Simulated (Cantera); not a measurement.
An isothermal, constant-pressure homogeneous reactor starts with C2H6 : O2 : N2 = 0.0057 : 0.021 : 1 (molar parts), at 923 K and 9.87 atm. Integrator tolerance rtol = 1e-08.

Model: GRI-Mech 3.0 (53 species, 325 reactions), integrated in Cantera. Below about 1000 K GRI-Mech 3.0 lacks low-temperature oxidation paths. The temperature is held fixed by assumption; the heat of reaction is taken as removed at once.

Q: What does this change do: C2H6 0.0057 to 0.0021 parts?

A: 
```tsv
quantity	before	after
x(C2H6) at 20.0 s	8.85e-12 (gas-phase equilibrium <1e-12)	3.69e-12 (gas-phase equilibrium <1e-12)
x(O2) at 20.0 s	0.00196 (gas-phase equilibrium 0.00102)	0.0138 (gas-phase equilibrium 0.0133)
x(C2H2) at 20.0 s	8.36e-9 (gas-phase equilibrium <1e-12)	4.42e-8 (gas-phase equilibrium <1e-12)
x(O) at 20.0 s	3.19e-10 (gas-phase equilibrium <1e-12)	2.94e-10 (gas-phase equilibrium <1e-12)
x(H2O) at 20.0 s	0.0166 (gas-phase equilibrium 0.0166)	0.00615 (gas-phase equilibrium 0.00615)
x(N2O) at 20.0 s	5.24e-8 (gas-phase equilibrium 3.06e-10)	4.17e-8 (gas-phase equilibrium 1.11e-9)
x(CH3) at 20.0 s	2.67e-11 (gas-phase equilibrium <1e-12)	1.99e-11 (gas-phase equilibrium <1e-12)
```

Q: What does this change do: 0.023 parts CH4 added?

A: 
```csv
quantity,before,after
x(C2H6) at 20.0 s,8.85e-12 (gas-phase equilibrium <1e-12),0.000648 (gas-phase equilibrium 8.10e-8)
x(O2) at 20.0 s,0.00196 (gas-phase equilibrium 0.00102),1.11e-7 (gas-phase equilibrium <1e-12)
x(C2H2) at 20.0 s,8.36e-9 (gas-phase equilibrium <1e-12),2.23e-5 (gas-phase equilibrium 1.40e-11)
x(O) at 20.0 s,3.19e-10 (gas-phase equilibrium <1e-12),<1e-12 (gas-phase equilibrium <1e-12)
x(H2O) at 20.0 s,0.0166 (gas-phase equilibrium 0.0166),0.0243 (gas-phase equilibrium 0.00659)
x(N2O) at 20.0 s,5.24e-8 (gas-phase equilibrium 3.06e-10),2.08e-9 (gas-phase equilibrium <1e-12)
x(CH3) at 20.0 s,2.67e-11 (gas-phase equilibrium <1e-12),2.80e-9 (gas-phase equilibrium 3.92e-11)
```
